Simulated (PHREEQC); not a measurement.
PHREEQC input (ion-association model, wateq4f.dat):

```
SOLUTION 1
  temp 25
  units mol/kgw
  pH 7 charge
  Se(6) 0.028
  Na 0.07
  Cl 0.083
END
```

Output:

```
Initial solution 1.

-----------------------------Solution composition------------------------------

	Elements           Molality       Moles

	Cl                8.300e-02   8.300e-02
	Na                7.000e-02   7.000e-02
	Se(6)             2.800e-02   2.800e-02

----------------------------Description of solution----------------------------

                                       pH  =   1.345      Charge balance
                                       pe  =   4.000
                        Activity of water  =   0.996
                 Ionic strength (mol/kgw)  =   1.402e-01
                       Mass of water (kg)  =   1.000e+00
                 Total alkalinity (eq/kg)  =  -6.900e-02
                       Temperature (°C)  =  25.00
                  Electrical balance (eq)  =  -8.249e-12
 Percent error, 100*(Cat-|An|)/(Cat+|An|)  =  -0.00
                               Iterations  =   8
                                  Total H  = 1.110814e+02
                                  Total O  = 5.561822e+01

----------------------------Distribution of species----------------------------

                                               Log       Log       Log    mole V
   Species          Molality    Activity  Molality  Activity     Gamma  cm³/mol

   H+              5.561e-02   4.514e-02    -1.255    -1.345    -0.091      0.00
   OH-             3.004e-13   2.209e-13   -12.522   -12.656    -0.134     (0)
   H2O             5.551e+01   9.960e-01     1.744    -0.002     0.000     18.07
Cl            8.300e-02
   Cl-             8.300e-02   6.133e-02    -1.081    -1.212    -0.131     (0)
H(0)          2.793e-14
   H2              1.396e-14   1.442e-14   -13.855   -13.841     0.014     (0)
Na            7.000e-02
   Na+             7.000e-02   5.341e-02    -1.155    -1.272    -0.117     (0)
O(0)          0.000e+00
   O2              0.000e+00   0.000e+00   -64.716   -64.702     0.014     (0)
Se(6)         2.800e-02
   SeO4-2          1.461e-02   4.951e-03    -1.835    -2.305    -0.470     (0)
   HSeO4-          1.339e-02   1.021e-02    -1.873    -1.991    -0.117     (0)

------------------------------Saturation indices-------------------------------

  Phase               SI** log IAP   log K(298 K,   1 atm)

  H2(g)           -10.69    -13.84   -3.15  H2
  H2O(g)           -1.51     -0.00    1.51  H2O
  Halite           -4.07     -2.48    1.58  NaCl
  O2(g)           -61.81    -64.70   -2.89  O2

**For a gas, SI = log10(fugacity). Fugacity = pressure * phi / 1 atm.
  For ideal gases, phi = 1.
```

No solid was allowed to form. Rows of some solids may be left out of the saturation table. The pe isn't typed and stays at its default of 4, so the indices of metals, sulfur and redox gases mean little.
